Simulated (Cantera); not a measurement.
Cantera with NASA thermochemical tables; ideal gases at 1 bar, condensed phases pure. Values are per mole of reaction as written; species without (g) are pure solids or liquids, kept so even where they would boil at 1 bar.

Task: Between 300 and 1573 K, where is each reaction favourable under standard conditions?
- 4 CsOH ⇌ 2 H2O(g) + O2(g) + 4 Cs(g)
- CsOH ⇌ Cs(g) + OH(g)

Result: 
- 4 CsOH ⇌ 2 H2O(g) + O2(g) + 4 Cs(g): ΔG° is 1222 kJ at 300 K and 356 kJ at 1573 K; it stays positive (K < 1). ΔH° is 1282 kJ and ΔS° 589 J/K at 1573 K.
- CsOH ⇌ Cs(g) + OH(g): ΔG° is 454 kJ at 300 K and 184 kJ at 1573 K; it stays positive (K < 1). ΔH° is 483 kJ and ΔS° 190 J/K at 1573 K.
